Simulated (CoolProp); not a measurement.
A simple Rankine cycle with acetone: condensing at 314.15 K, boiler at 1.24 MPa, turbine inlet 549 K, turbine efficiency 0.7, pump efficiency 0.7, no recuperator. Each further row changes one setting.

Model: reference Helmholtz-energy equation of state, Lemmon 2006, in CoolProp. It is a short technical equation, of lower accuracy than the large ones.

```csv
case,thermal efficiency (%),net work (kJ/kg),heat in (kJ/kg),turbine exit temperature (K),volume ratio over the turbine
as stated,15.8,(withheld),893,461.4,19.2
condensing temperature 306.15 K,(withheld),154,(withheld),453.6,25.9
boiler pressure 0.868 MPa,14.2,(withheld),901,472.9,(withheld)
turbine efficiency 0.6,(withheld),121,893,472.8,(withheld)
```

Task: Complete the blanks.

Result: 
- as stated, net work (kJ/kg): 141
- condensing temperature 306.15 K, thermal efficiency (%): 16.9
- condensing temperature 306.15 K, heat in (kJ/kg): 911
- boiler pressure 0.868 MPa, net work (kJ/kg): 128
- boiler pressure 0.868 MPa, volume ratio over the turbine: 13.4
- turbine efficiency 0.6, thermal efficiency (%): 13.5
- turbine efficiency 0.6, volume ratio over the turbine: 19.7
